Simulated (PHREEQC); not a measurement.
PHREEQC input (Pitzer model, pitzer.dat):

```
SOLUTION 1
  temp 20
  units mol/kgw
  pH 7 charge
  S(6) 1.4
  C(4) 0.0295
  Na 0.0295
END
```

Output:

```
Initial solution 1.

-----------------------------Solution composition------------------------------

	Elements           Molality       Moles

	C(4)              2.950e-02   2.950e-02
	Na                2.950e-02   2.950e-02
	S(6)              1.400e+00   1.400e+00

----------------------------Description of solution----------------------------

                                       pH  =  -0.334      Charge balance
                                       pe  =   4.000
    Specific Conductance (µS/cm,  20°C)  = 321214
                        Density (g/cm³)  =   1.08211
                               Volume (L)  =   1.05281
                        Activity of water  =   0.943
                 Ionic strength (mol/kgw)  =   2.146e+00
                       Mass of water (kg)  =   1.000e+00
                 Total alkalinity (eq/kg)  =  -2.771e+00
                       Total CO2 (mol/kg)  =   2.950e-02
                       Temperature (°C)  =  20.00
                  Electrical balance (eq)  =   2.872e-10
 Percent error, 100*(Cat-|An|)/(Cat+|An|)  =   0.00
                               Iterations  =  26
                         Gamma iterations  =   6
                      Osmotic coefficient  =   1.01308
                         Density of water  =   0.99820
                                  Total H  = 1.137829e+02
                                  Total O  = 6.116522e+01

----------------------------Distribution of species----------------------------

                                                    MacInnes  MacInnes
                                MacInnes       Log       Log       Log    mole V
   Species          Molality    Activity  Molality  Activity     Gamma  cm³/mol

   H+              1.743e+00   2.159e+00     0.241     0.334     0.093      0.00
   OH-             1.240e-14   2.991e-15   -13.907   -14.524    -0.618     -0.70
   H2O             5.551e+01   9.432e-01     1.744    -0.025     0.000     18.05
C(4)          2.950e-02
   CO2             2.950e-02   3.114e-02    -1.530    -1.507     0.024     34.19
   HCO3-           2.370e-08   5.784e-09    -7.625    -8.238    -0.613     29.45
   CO3-2           1.206e-17   1.102e-19   -16.919   -18.958    -2.039      2.41
Na            2.950e-02
   Na+             2.950e-02   3.022e-02    -1.530    -1.520     0.010      0.00
S(6)          1.400e+00
   HSO4-           1.027e+00   7.330e-01     0.012    -0.135    -0.147     41.05
   SO4-2           3.728e-01   4.090e-03    -0.429    -2.388    -1.960     21.02

------------------------------Saturation indices-------------------------------

  Phase               SI** log IAP   log K(293 K,   1 atm)

  Burkeite        -32.08    -32.85   -0.77  Na6CO3(SO4)2
  CO2(g)           -0.10     -1.51   -1.41  CO2
  H2O(g)           -1.66     -0.03    1.63  H2O
  Mirabilite       -4.22     -5.68   -1.46  Na2SO4:10H2O
  Nahcolite        -9.40    -20.14  -10.74  NaHCO3
  Natron          -21.43    -22.25   -0.82  Na2CO3:10H2O
  Thenardite       -5.15     -5.43   -0.28  Na2SO4
  Trona           -30.81    -42.19  -11.38  Na3H(CO3)2:2H2O

**For a gas, SI = log10(fugacity). Fugacity = pressure * phi / 1 atm.
  For ideal gases, phi = 1.
```

No solid was allowed to form. In brines, pH and single-ion activities rest on the MacInnes convention. Rows of some solids may be left out of the saturation table. The pe isn't typed and stays at its default of 4, so the indices of metals, sulfur and redox gases mean little.
